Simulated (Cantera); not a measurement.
Mixture: 11.2 % C₂H₄, 18.7 % O₂, 70.1 % N₂, equivalence ratio 1.8, at 29.6 atm, adiabatic and at constant volume. Ignition delay is the time to a rise of 400 K.

Cantera simulation using GRI-Mech 3.0 (53 species, 325 reactions); the numbers are that mechanism's predictions, not measurements. GRI-Mech 3.0 was tuned for natural gas; its chemistry of ethylene as a main component is partial and can be far from experiment. The pressure lies above the range GRI-Mech 3.0 was tuned for (to about 10 atm).

Q: Predict: delay at 1300 K; delay at 1375 K; delay at 1450 K; delay at 1525 K; delay at 1600 K; delay at 1675 K; apparent activation energy between 1525 and 1675 K.

A: 
| Quantity | Result |
|---|---|
| delay at 1300 K | 0.113 ms |
| delay at 1375 K | 26.8 µs |
| delay at 1450 K | 7.66 µs |
| delay at 1525 K | 2.77 µs |
| delay at 1600 K | 1.36 µs |
| delay at 1675 K | 0.829 µs |
| apparent activation energy between 1525 and 1675 K | 170 kJ/mol |
